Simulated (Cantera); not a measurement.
An isothermal, constant-pressure homogeneous reactor starts with CH4 : H2O : H2 = 1 : 1.2 : 0.19 (molar parts), at 2050 K and 4.93 atm. Integrator tolerance rtol = 1e-08.

Detailed kinetics in Cantera: GRI-Mech 3.0 (53 species, 325 reactions).

Q: What does this change do: temperature 2050 to 1400 K?

A: 
```tsv
quantity	before	after
x(CH4) at 50.0 s	1.56e-6 (gas-phase equilibrium 1.80e-6)	0.234 (gas-phase equilibrium 0.000834)
x(H2O) at 50.0 s	0.0428 (gas-phase equilibrium 0.0428)	0.313 (gas-phase equilibrium 0.0408)
x(H2) at 50.0 s	0.729 (gas-phase equilibrium 0.729)	0.359 (gas-phase equilibrium 0.731)
x(CH2CO) at 50.0 s	2.27e-10 (gas-phase equilibrium 2.62e-10)	1.52e-6 (gas-phase equilibrium 2.01e-9)
x(H2O2) at 50.0 s	2.30e-12 (gas-phase equilibrium 2.30e-12)	<1e-12 (gas-phase equilibrium <1e-12)
x(O2) at 50.0 s	1.21e-10 (gas-phase equilibrium 1.21e-10)	<1e-12 (gas-phase equilibrium <1e-12)
```
